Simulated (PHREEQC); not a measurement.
Part of a PHREEQC output (ion-association model, wateq4f.dat) (species under 1e-09 mol/kgw left out):

```
Initial solution 1.

-----------------------------Solution composition------------------------------

	Elements           Molality       Moles

	C(4)              3.334e-02   3.334e-02  Equilibrium with CO2(g)
	Cl                1.110e-01   1.110e-01
	Cu(2)             5.550e-02   5.550e-02

----------------------------Description of solution----------------------------

                                       pH  =   3.400      Charge balance
                                       pe  =   4.000
                        Activity of water  =   0.997
                 Ionic strength (mol/kgw)  =   1.557e-01
                       Mass of water (kg)  =   1.000e+00
                 Total alkalinity (eq/kg)  =   1.751e-16
                       Total CO2 (mol/kg)  =   3.334e-02
                       Temperature (°C)  =  25.00
                  Electrical balance (eq)  =   2.886e-14
 Percent error, 100*(Cat-|An|)/(Cat+|An|)  =   0.00
                               Iterations  =   9
                                  Total H  = 1.110134e+02
                                  Total O  = 5.557339e+01

----------------------------Distribution of species----------------------------

                                               Log       Log       Log    mole V
   Species          Molality    Activity  Molality  Activity     Gamma  cm³/mol

   H+              4.931e-04   3.981e-04    -3.307    -3.400    -0.093      0.00
   H2O             5.551e+01   9.967e-01     1.744    -0.001     0.000     18.07
C(4)          3.334e-02
   CO2             3.285e-02   3.405e-02    -1.484    -1.468     0.016     (0)
   CuHCO3+         4.414e-04   3.344e-04    -3.355    -3.476    -0.120     (0)
   HCO3-           4.979e-05   3.791e-05    -4.303    -4.421    -0.118     (0)
   CuCO3           4.072e-07   4.221e-07    -6.390    -6.375     0.016     (0)
Cl            1.110e-01
   Cl-             1.057e-01   7.729e-02    -0.976    -1.112    -0.136     (0)
   CuCl+           4.969e-03   3.662e-03    -2.304    -2.436    -0.133     (0)
   CuCl2           1.466e-04   1.520e-04    -3.834    -3.818     0.016     (0)
   CuCl3-          5.656e-08   4.168e-08    -7.248    -7.380    -0.133     (0)
Cu(2)         5.550e-02
   Cu+2            4.994e-02   1.760e-02    -1.302    -1.754    -0.453     (0)
   CuCl+           4.969e-03   3.662e-03    -2.304    -2.436    -0.133     (0)
   CuHCO3+         4.414e-04   3.344e-04    -3.355    -3.476    -0.120     (0)
   CuCl2           1.466e-04   1.520e-04    -3.834    -3.818     0.016     (0)
   CuOH+           5.980e-07   4.407e-07    -6.223    -6.356    -0.133     (0)
   CuCO3           4.072e-07   4.221e-07    -6.390    -6.375     0.016     (0)
   Cu2(OH)2+2      2.578e-07   8.498e-08    -6.589    -7.071    -0.482     (0)
   CuCl3-          5.656e-08   4.168e-08    -7.248    -7.380    -0.133     (0)
   Cu(OH)2         2.224e-09   2.305e-09    -8.653    -8.637     0.016     (0)

------------------------------Saturation indices-------------------------------

  Phase               SI** log IAP   log K(298 K,   1 atm)

  Atacamite        -1.77      5.57    7.34  Cu2(OH)3Cl
  Azurite          -4.26     -0.51    3.75  Cu3(OH)2(CO3)2
  CO2(g)            0.00     -1.47   -1.47  CO2
  Cu(OH)2          -3.60      5.04    8.64  Cu(OH)2
  CuCO3            -3.47    -13.10   -9.63  CuCO3
  H2(g)           -14.80    -17.95   -3.15  H2
  H2O(g)           -1.51     -0.00    1.51  H2O
  Malachite        -2.88      2.27    5.15  Cu2(OH)2CO3
  Melanothallite   -7.71     -3.98    3.73  CuCl2
  O2(g)           -53.59    -56.48   -2.89  O2
  Tenorite         -2.58      5.04    7.62  CuO

**For a gas, SI = log10(fugacity). Fugacity = pressure * phi / 1 atm.
  For ideal gases, phi = 1.
```

Problem. What share of the C does its main species hold, and what mean charge does dissolved C carry?

Solution. CO2 holds 99 % of the C; over all its species the charge per C is 0.01.

No solid was allowed to form. Rows of some solids may be left out of the saturation table. The pe isn't typed and stays at its default of 4, so the indices of metals, sulfur and redox gases mean little.
